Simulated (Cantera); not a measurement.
A perfectly stirred reactor is fed with C2H6 : O2 : N2 = 1 : 3.18 : 18.8 (molar parts), equivalence ratio 1.1, at 0.350 bar; it is adiabatic with a 350 K inlet, and is followed from long to short residence time, starting on the burning branch (τ in s: 0.44, 0.15, 0.054, 0.019, 0.0065, 0.0023, 0.00078, 0.00027, 9.5e-05, 3.3e-05, 1.1e-05).

Computed with Cantera and GRI-Mech 3.0 (53 species, 325 reactions).

**Question.** What does this change do: 0.73 parts CO2 added?

**Answer.** 
```
quantity                                                                       before                                after
------------------------------------------------  -----------------------------------  -----------------------------------
blow-out, bracketed by the residence times tried  burning at 2.30 ms, out at 0.780 ms  burning at 2.30 ms, out at 0.780 ms
x(C2H6) at τ = 0.440 s                                                        5.86e-7                              7.38e-7
x(O2) at τ = 0.440 s                                                         0.000799                             0.000966
x(NO) at τ = 0.440 s                                                         0.000157                             0.000122
x(CH2) at τ = 0.440 s                                                         1.27e-7                              1.20e-7
x(C2H2) at τ = 0.440 s                                                        3.29e-6                              3.53e-6
x(C2H6) at τ = 2.30 ms                                                        4.10e-5                              5.41e-5
x(O2) at τ = 2.30 ms                                                          0.00784                              0.00894
x(NO) at τ = 2.30 ms                                                          5.31e-5                              3.63e-5
x(CH2) at τ = 2.30 ms                                                         3.45e-6                              3.57e-6
x(C2H2) at τ = 2.30 ms                                                        1.69e-5                              1.87e-5
```

**Question.** What does this change do: pressure from 0.350 bar to 1.90 bar?

**Answer.** 
```
quantity                                                                       before                                 after
------------------------------------------------  -----------------------------------  ------------------------------------
blow-out, bracketed by the residence times tried  burning at 2.30 ms, out at 0.780 ms  burning at 0.780 ms, out at 0.270 ms
x(C2H6) at τ = 0.440 s                                                        5.86e-7                               3.76e-7
x(O2) at τ = 0.440 s                                                         0.000799                               9.89e-5
x(NO) at τ = 0.440 s                                                         0.000157                               8.29e-5
x(CH2) at τ = 0.440 s                                                         1.27e-7                               7.11e-8
x(C2H2) at τ = 0.440 s                                                        3.29e-6                               1.11e-5
x(C2H6) at τ = 2.30 ms                                                        4.10e-5                               1.63e-5
x(O2) at τ = 2.30 ms                                                          0.00784                               0.00287
x(NO) at τ = 2.30 ms                                                          5.31e-5                              0.000128
x(CH2) at τ = 2.30 ms                                                         3.45e-6                               2.49e-6
x(C2H2) at τ = 2.30 ms                                                        1.69e-5                               3.54e-5
```
